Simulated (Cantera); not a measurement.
A closed system holds: 1 mol SiHCl3, 0.37 mol C2H4, a varied amount of H2, at 77.0 mbar.

Points: T (K) = 1323, 1423, 1523, 1623, 1723, 1823, 1923, 2023, 2123, 2223, 2323, 2423; n(H2) (mol) = 45, 83, 150, 290, 530, 980, 1800.

Cantera's Mixture.equilibrate('TP', solver="vcs", rtol=1e-11, max_steps=5000) on the NASA tables stopped like this:

```
ERROR: FAILURE its = 5001!

*******************************************************************************
CanteraError thrown by MultiPhase::equilibrate:
VCS solver failed. Return code: -1
*******************************************************************************
```

Problem. What got this run through?

Solution. This is not unique; one that fits is The failure is numerical, not chemical. The same input converged with solver="gibbs", rtol=1e-10, max_steps=50000, and the result passed a check of the equilibrium conditions:
```
   1323         45  SiC(b)
   1323         83  Si(cr) + SiC(b)
   1323        150  Si(cr) + SiC(b)
   1323        290  Si(cr) + SiC(b)
   1323        530  Si(cr) + SiC(b)
   1323        980  Si(cr) + SiC(b)
   1323       1800  Si(cr) + SiC(b)
   1423         45  SiC(b)
   1423         83  Si(cr) + SiC(b)
   1423        150  Si(cr) + SiC(b)
   1423        290  Si(cr) + SiC(b)
   1423        530  Si(cr) + SiC(b)
   1423        980  Si(cr) + SiC(b)
   1423       1800  Si(cr) + SiC(b)
   1523         45  SiC(b)
   1523         83  Si(cr) + SiC(b)
   1523        150  Si(cr) + SiC(b)
   1523        290  Si(cr) + SiC(b)
   1523        530  Si(cr) + SiC(b)
   1523        980  Si(cr) + SiC(b)
   1523       1800  Si(cr) + SiC(b)
   1623         45  SiC(b)
   1623         83  SiC(b)
   1623        150  Si(cr) + SiC(b)
   1623        290  Si(cr) + SiC(b)
   1623        530  Si(cr) + SiC(b)
   1623        980  Si(cr) + SiC(b)
   1623       1800  Si(cr) + SiC(b)
   1723         45  SiC(b)
   1723         83  SiC(b)
   1723        150  Si(L) + SiC(b)
   1723        290  Si(L) + SiC(b)
   1723        530  Si(L) + SiC(b)
   1723        980  Si(L) + SiC(b)
   1723       1800  Si(L) + SiC(b)
   1823         45  SiC(b)
   1823         83  Si(L) + SiC(b)
   1823        150  Si(L) + SiC(b)
   1823        290  Si(L) + SiC(b)
   1823        530  Si(L) + SiC(b)
   1823        980  Si(L) + SiC(b)
   1823       1800  Si(L) + SiC(b)
   1923         45  SiC(b)
   1923         83  Si(L) + SiC(b)
   1923        150  Si(L) + SiC(b)
   1923        290  Si(L) + SiC(b)
   1923        530  Si(L) + SiC(b)
   1923        980  SiC(b)
   1923       1800  SiC(b)
   2023         45  SiC(b)
   2023         83  SiC(b)
   2023        150  SiC(b)
   2023        290  SiC(b)
   2023        530  SiC(b)
   2023        980  SiC(b)
   2023       1800  SiC(b)
   2123         45  SiC(b)
   2123         83  SiC(b)
   2123        150  SiC(b)
   2123        290  SiC(b)
   2123        530  SiC(b)
   2123        980  SiC(b)
   2123       1800  gas only
   2223         45  SiC(b)
   2223         83  SiC(b)
   2223        150  SiC(b)
   2223        290  SiC(b)
   2223        530  gas only
   2223        980  gas only
   2223       1800  gas only
   2323         45  SiC(b)
   2323         83  SiC(b)
   2323        150  SiC(b)
   2323        290  gas only
   2323        530  gas only
   2323        980  gas only
   2323       1800  gas only
   2423         45  SiC(b)
   2423         83  gas only
   2423        150  gas only
   2423        290  gas only
   2423        530  gas only
   2423        980  gas only
   2423       1800  gas only
```

The gas is ideal and each condensed phase is pure. Mutual solubility and eutectic melting of coexisting phases are not modelled. The tables' values for SiCl3 are old estimates.
